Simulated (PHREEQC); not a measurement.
Solution (25 °C): 0.0046 mol FeSO4, 0.029 mol H3AsO4 and 0.018 mol Na2SO4 per kg of water. Closed to the air; pH follows from the charge balance.

All values are PHREEQC results (ion-association model, wateq4f.dat), not measurements.

Question: Give the saturation index SI = log(IAP/K) of Melanterite (FeSO4:7H2O), Mirabilite (Na2SO4:10H2O), before anything precipitates. Which could form?

Answer: Melanterite -2.87; Mirabilite -4.20. All of them are undersaturated. (pH 2.15.)
